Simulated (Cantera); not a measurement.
Source: NASA polynomial tables (part measured, part estimated), evaluated in Cantera. Values are per mole of reaction as written; species without (g) are pure solids or liquids, kept so even where they would boil at 1 bar.

2 Cr2O3 + 2 NH3(g) → 2 Cr + 2 CrN + 3 H2O2(g), with ΔH° = 1718.5 kJ and ΔS° = 279.9 J/K at 300 K.

Problem. How far is the shortcut ΔG° ≈ ΔH°(300 K) − T·ΔS°(300 K) from the full temperature-dependent value at 1223, 1273, 1323, 1373, 1423, 1473, 1523 K?

Solution. 
| T (K) | shortcut (kJ) | full (kJ) | difference (kJ) | difference in log10 K |
|---|---|---|---|---|
| 1223 | 1376.2 | 1390.3 | -14.1 | 0.60 |
| 1273 | 1362.2 | 1377.4 | -15.1 | 0.62 |
| 1323 | 1348.2 | 1364.4 | -16.2 | 0.64 |
| 1373 | 1334.2 | 1351.5 | -17.3 | 0.66 |
| 1423 | 1320.2 | 1338.6 | -18.3 | 0.67 |
| 1473 | 1306.2 | 1325.6 | -19.4 | 0.69 |
| 1523 | 1292.2 | 1312.7 | -20.5 | 0.70 |
The shortcut ignores the heat-capacity change of the reaction.
